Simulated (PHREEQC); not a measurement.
0.063 g of hydrous ferric oxide (600 m²/g; 0.2 weak and 0.005 strong sites per Fe, Dzombak-Morel constants, diffuse double layer) in 1 kg of water with 0.3 mol/kgw of an inert sodium salt and 0.03 mmol/kgw PbCl2 and 0.18 mmol/kgw NaH2PO4, at 25 °C; the pH is set by adding NaOH or the inert anion's acid. O2 is buffered at 0.21 atm. No CO2 enters from the air. Nothing may precipitate in this run.

The series has 17 steps of pH, from 4 to 12.

Model: ion-association model, wateq4f.dat, run in PHREEQC.

Q: Near which pH is half of the Pb sorbed, and on which side is more sorbed?

A: Near pH 5.9, with more sorbed at higher pH.

Q: Near which pH is half of the P sorbed, and on which side is more sorbed?

A: Near pH 6.2, with more sorbed at lower pH.

Q: At which pH does the surface charge pass through zero?

A: Near pH 5.9.

Along this series the solution becomes supersaturated in solids that the run did not let form, among them Pb(OH)2, Clpyromorphite, Hxypyromorphite. H3PO4, which wateq4f.dat lacks, is added to it with the constant of phreeqc.dat. The database has no phosphate complexes of Pb.
